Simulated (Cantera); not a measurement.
Charge: 1 mol SiC, 0.015 mol CO2, 27 mol N2, at 0.100 bar.

Cantera equilibrium calculation (NASA polynomials, part measured and part estimated; ideal gas, pure solids and liquids). Candidate condensed phases: C, Si, SiC, SiO2, Si2N2O, Si3N4; 34 gas species. N2 is the only nitrogen source here; it is nearly inert below about 1500 K, so the nitride shown seldom forms there in practice. Mutual solubility and eutectic melting of coexisting phases are not modelled. The tables' values for SiN are old estimates; treat these amounts as uncertain. Kinetics and transport are ignored.

x: gas mole fraction; n: condensed amount in mol.

```json
[
 {"T (°C)": "750", "x N2": "1.00", "x CO": "1.87e-9", "x Si": "<1e-12", "x SiO": "<1e-12", "x SiC2": "<1e-12", "x Si2C": "<1e-12", "n C(graphite)": "1.01", "n Si2N2O(s)": "0.0300", "n Si3N4(s)": "0.313", "n SiC(s)": "0"},
 {"T (°C)": "850", "x N2": "1.00", "x CO": "5.95e-8", "x Si": "<1e-12", "x SiO": "<1e-12", "x SiC2": "<1e-12", "x Si2C": "<1e-12", "n C(graphite)": "1.01", "n Si2N2O(s)": "0.0300", "n Si3N4(s)": "0.313", "n SiC(s)": "0"},
 {"T (°C)": "950", "x N2": "1.000", "x CO": "1.07e-6", "x Si": "<1e-12", "x SiO": "1.79e-11", "x SiC2": "<1e-12", "x Si2C": "<1e-12", "n C(graphite)": "1.01", "n Si2N2O(s)": "0.0300", "n Si3N4(s)": "0.313", "n SiC(s)": "0"},
 {"T (°C)": "1050", "x N2": "1.000", "x CO": "1.23e-5", "x Si": "<1e-12", "x SiO": "1.35e-9", "x SiC2": "<1e-12", "x Si2C": "<1e-12", "n C(graphite)": "1.01", "n Si2N2O(s)": "0.0297", "n Si3N4(s)": "0.314", "n SiC(s)": "0"},
 {"T (°C)": "1150", "x N2": "1.000", "x CO": "9.99e-5", "x Si": "3.20e-11", "x SiO": "5.49e-8", "x SiC2": "<1e-12", "x Si2C": "<1e-12", "n C(graphite)": "1.01", "n Si2N2O(s)": "0.0274", "n Si3N4(s)": "0.315", "n SiC(s)": "0"},
 {"T (°C)": "1250", "x N2": "0.999", "x CO": "0.000648", "x Si": "1.44e-9", "x SiO": "1.40e-6", "x SiC2": "[?]", "x Si2C": "2.61e-12", "n C(graphite)": "0.0225", "n Si2N2O(s)": "0.0125", "n Si3N4(s)": "0", "n SiC(s)": "0.975"},
 {"T (°C)": "1350", "x N2": "0.999", "x CO": "0.00109", "x Si": "4.22e-8", "x SiO": "1.94e-5", "x SiC2": "[?]", "x Si2C": "1.56e-10", "n C(graphite)": "0", "n Si2N2O(s)": "0", "n Si3N4(s)": "0.00465", "n SiC(s)": "0.986"},
 {"T (°C)": "1450", "x N2": "0.999", "x CO": "0.00100", "x Si": "8.11e-7", "x SiO": "0.000108", "x SiC2": "[?]", "x Si2C": "5.61e-9", "n C(graphite)": "0", "n Si2N2O(s)": "0", "n Si3N4(s)": "0.00304", "n SiC(s)": "0.988"},
 {"T (°C)": "1550", "x N2": "0.999", "x CO": "0.000838", "x Si": "8.74e-6", "x SiO": "0.000272", "x SiC2": "[?]", "x Si2C": "1.05e-7", "n C(graphite)": "0", "n Si2N2O(s)": "0", "n Si3N4(s)": "0", "n SiC(s)": "0.992"},
 {"T (°C)": "1650", "x N2": "0.999", "x CO": "0.000858", "x Si": "4.26e-5", "x SiO": "0.000252", "x SiC2": "[?]", "x Si2C": "8.32e-7", "n C(graphite)": "0", "n Si2N2O(s)": "0", "n Si3N4(s)": "0", "n SiC(s)": "0.992"},
 {"T (°C)": "1750", "x N2": "0.999", "x CO": "0.000922", "x Si": "0.000155", "x SiO": "0.000188", "x SiC2": "[?]", "x Si2C": "4.66e-6", "n C(graphite)": "0", "n Si2N2O(s)": "0", "n Si3N4(s)": "0", "n SiC(s)": "0.990"},
 {"T (°C)": "1850", "x N2": "0.998", "x CO": "0.00103", "x Si": "0.000356", "x SiO": "7.80e-5", "x SiC2": "[?]", "x Si2C": "1.59e-5", "n C(graphite)": "0", "n Si2N2O(s)": "0", "n Si3N4(s)": "0", "n SiC(s)": "0.986"},
 {"T (°C)": "1950", "x N2": "0.998", "x CO": "0.00109", "x Si": "0.000547", "x SiO": "1.73e-5", "x SiC2": "[?]", "x Si2C": "3.47e-5", "n C(graphite)": "0", "n Si2N2O(s)": "0", "n Si3N4(s)": "0", "n SiC(s)": "0.980"}
]
```

Question: What belongs in the gaps?

Answer: 
- 1250, x SiC2: 3.04e-12
- 1350, x SiC2: 3.45e-11
- 1450, x SiC2: 3.02e-10
- 1550, x SiC2: 2.66e-9
- 1650, x SiC2: 3.19e-8
- 1750, x SiC2: 3.43e-7
- 1850, x SiC2: 4.07e-6
- 1950, x SiC2: 5.35e-5
